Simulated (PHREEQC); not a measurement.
Make-up at 20 °C: 3.6 mmol/kgw ZnSO4, 95 mmol/kgw CuCl2, 0.23 mmol/kgw NaF and 29 mmol/kgw NaCl. Closed to the air; pH follows from the charge balance.

Equilibrium calculation in PHREEQC: ion-association model, phreeqc.dat.

Problem. Give the saturation index SI = log(IAP/K) of Halite (NaCl), Zn(OH)2(e) (Zn(OH)2), before anything precipitates. Which could form?

Solution. Halite -4.08; Zn(OH)2(e) -5.87. All of them are undersaturated. (pH 4.36.)
